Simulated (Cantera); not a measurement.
**Stirred combustor or abatement burner**

A perfectly stirred reactor is fed with 3.20 % C₂H₆, 20.3 % O₂, 76.5 % N₂, at 5.00 bar; it is adiabatic with a 625 K inlet, and is followed from long to short residence time, starting on the burning branch (τ in s: 0.4, 0.19, 0.09, 0.043, 0.021, 0.0098, 0.0047, 0.0022, 0.0011, 0.00051, 0.00024, 0.00011, 5.5e-05).

Model: GRI-Mech 3.0 (53 species, 325 reactions), integrated in Cantera.

```csv
τ (s),T (K),x C₂H₆,x O₂,x NO,x CO,x H₂,x N₂O,x CH₂CO
0.40,1863,1.23e-7,0.0899,0.000122,6.03e-5,1.61e-5,4.60e-7,1.92e-7
0.19,1862,2.46e-7,0.0899,6.96e-5,8.40e-5,1.89e-5,5.17e-7,3.93e-7
0.090,1862,4.79e-7,0.0899,4.34e-5,0.000128,2.41e-5,6.24e-7,7.84e-7
0.043,1861,8.88e-7,0.0899,3.05e-5,0.000205,3.35e-5,8.07e-7,1.50e-6
0.021,1859,1.56e-6,0.0900,2.42e-5,0.000329,4.89e-5,1.08e-6,2.72e-6
0.0098,1855,2.75e-6,0.0900,2.06e-5,0.000549,7.61e-5,1.48e-6,4.92e-6
0.0047,1850,4.66e-6,0.0901,1.83e-5,0.000900,0.000119,1.92e-6,8.39e-6
0.0022,1843,7.97e-6,0.0903,1.59e-5,0.00150,0.000188,2.28e-6,1.40e-5
0.0011,1832,1.30e-5,0.0907,1.33e-5,0.00239,0.000285,2.43e-6,2.17e-5
0.00051,1814,2.29e-5,0.0915,1.02e-5,0.00402,0.000445,2.35e-6,3.42e-5
0.00024,1785,4.17e-5,0.0929,7.19e-6,0.00679,0.000681,2.06e-6,5.35e-5
0.00011,1733,8.92e-5,0.0961,4.22e-6,0.0121,0.00106,1.58e-6,9.16e-5
5.5e-5,625,0.0320,0.203,<1e-12,<1e-12,<1e-12,<1e-12,<1e-12
```
x: mole fraction; the columns are a selection and need not sum to one.
